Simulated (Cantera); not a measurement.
What does this Cantera script print?

```python
import numpy as np
import cantera as ct

gas = ct.Solution("gri30.yaml")


def delay(T, t_max=10):
    gas.TPX = T, 760000, {'C2H4': 1, 'O2': 1.43, 'N2': 5.37}
    reactor = ct.IdealGasReactor(gas, clone=False)
    net = ct.ReactorNet([reactor])
    net.rtol, net.atol = 1e-8, 1e-16
    while net.time < t_max:
        t_old, T_old = net.time, reactor.T
        net.step()
        if reactor.T > T + 400:  # ignition: a rise of 400 K
            return t_old + (T + 400 - T_old) / (reactor.T - T_old) * (net.time - t_old)
    return np.nan


taus = []
for T in [1200, 1250, 1300, 1350, 1400, 1450]:
    taus.append(delay(T))
    print(f"T0 = {T:6g} K   tau = {taus[-1]:.4e} s")
```

Output:

```
T0 =   1200 K   tau = 8.9813e-04 s
T0 =   1250 K   tau = 2.5680e-04 s
T0 =   1300 K   tau = 8.4916e-05 s
T0 =   1350 K   tau = 3.2230e-05 s
T0 =   1400 K   tau = 1.4637e-05 s
T0 =   1450 K   tau = 8.1935e-06 s
```

Detailed kinetics in Cantera: GRI-Mech 3.0 (53 species, 325 reactions). GRI-Mech 3.0 was tuned for natural gas; its chemistry of ethylene as a main component is partial and can be far from experiment.
